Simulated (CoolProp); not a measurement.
A single-stage vapour-compression cycle with the fluid: evaporating at 222.15 K (dew point), condensing at 271.15 K (bubble point), superheat 2 K, subcooling 2 K, compressor efficiency 0.65, no pressure losses. The same conditions are run with several fluids, on thermodynamics alone (safety and materials aside).

Values from CoolProp's reference Helmholtz-energy equation of state of each fluid (R125: Lemmon 2005; R1123: Akasaka 2020; R507A: Lemmon 2003; ethylene: Smukala 2000; R124: de Vries 1995; R22: Kamei 1995). Blends and air are pseudo-pure fits.

Rank R125, R1123, R507A, ethylene, R124, R22 by cooling COP, highest first.

R124 (2.47), R22 (2.45), R507A (2.36), R1123 (2.33), R125 (2.31), ethylene (1.84)

```tsv
fluid	pressure ratio	discharge temperature (K)	refrigerating effect (kJ/kg)	volumetric capacity (kJ/m³)
R125	7.18	298.4	112	658
R1123	6.12	316.9	155	1200
R507A	7.13	305.8	140	637
ethylene	3.81	329.8	238	4400
R124	10.8	307.7	135	140
R22	7.61	349.5	189	550
```
